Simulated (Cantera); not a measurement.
Feed: 1 mol Al(CH₃)₃, 150 mol NH₃, a varied amount of N₂, 0.21 mol O₂, at 0.0490 bar.

These are equilibrium values from Cantera (NASA tables, ideal gas, pure condensed phases), not measurements of a reactor. Candidate condensed phases: Al, AlN, Al₂O₃, C, C₆H₆, C₇H₈, C₈H₁₈, H₂O; 148 gas species. The feed counts by its element totals alone. Mutual solubility and eutectic melting of coexisting phases are not modelled. Condensed phases not in the tables: aluminium oxynitride. Kinetics and transport are ignored.

Stable condensed phases, one row left out:

```
T in K \ n(N₂) in mol
          14  19  25  33  44  58  77 100 140 180 240
   1900    A   A   A   A   A   A   A   A   A   B   B
   1750    A   A   A   A   A   A   A   A   A   A   A
   1675    A   A   A   A   A   A   A   A   A   A   A
   1600    A   A   A   A   A   A   A   A   A   A   A
   1525    A   A   A   A   A   A   A   A   A   A   A
   1450    A   A   A   A   A   A   A   A   A   A   A
   1375    A   A   A   A   A   A   A   A   A   A   A
   1300    A   A   A   A   A   A   A   A   A   A   A
   1225    C   C   C   C   C   A   A   A   A   A   A
```

A: AlN + C; B: AlN; C: AlN + Al₂O₃ + C.

Problem. Give the row for 1825 K.

Solution. 14: AlN + C; 19: AlN + C; 25: AlN + C; 33: AlN + C; 44: AlN + C; 58: AlN + C; 77: AlN + C; 100: AlN + C; 140: AlN + C; 180: AlN + C; 240: AlN + C.
